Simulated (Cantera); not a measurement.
A Cantera script and what it prints.

```python
import numpy as np
import cantera as ct

gas_names = [...]  # 95 gases of nasa_gas.yaml made of C, F, H
cond_names = """
    C(gr) C6H6(L) C7H8(L) C8H18(L),n-octa
""".split()


# ... load() reads the species with a 1 bar reference pressure and builds the phases ...
atoms = {
    'CHF3': {'C': 1, 'H': 1, 'F': 3},
    'F2': {'F': 2},
}
top_T = {'C(gr)': 4500}  # K; cautious upper limits of use, not melting points


# ... equilibrate(T, P, feed) seeds the gas with the atoms and calls Mixture.equilibrate('TP', solver="vcs", rtol=1e-11, max_steps=5000) ...
results = []
feed = {'CHF3': 1, 'F2': 0.11}  # mol
T = 3048.15  # K
P = 10000  # Pa
mix = equilibrate(T, P, feed)
results.append((T, P, feed, dict(zip(mix.species_names, mix.species_moles))))
x = sorted(zip(gas.X, gas.species_names), reverse=True)
print(f"T = {T:g} K  P = {P:g} Pa  gas = {mix.phase_moles(0):.4g} mol")
print("   x: " + "  ".join(f"{s} {v:.3e}" for v, s in x if v > 1e-05))
print("   condensed (mol): " + ("  ".join(f"{mix.phase(i).name} {mix.phase_moles(i):.4g}"
      for i in range(1, mix.n_phases) if mix.phase_moles(i) > 1e-12) or "none"))
```

It prints:

```
T = 3048.15 K  P = 10000 Pa  gas = 2.919 mol
   x: F 4.790e-01  HF 3.410e-01  CF2 1.098e-01  CF 6.113e-02  C3 5.169e-03  H 1.602e-03  C 7.955e-04  CF3 6.249e-04  C2 5.301e-04  CF4 1.287e-04  C5 1.092e-04  C2F2 7.050e-05  C2H 2.103e-05  C4 2.000e-05  C2HF 1.849e-05
   condensed (mol): C(gr) 0.4457
```

Equilibrium computed with Cantera from the NASA thermochemical tables; the gas is ideal and each condensed phase is pure.
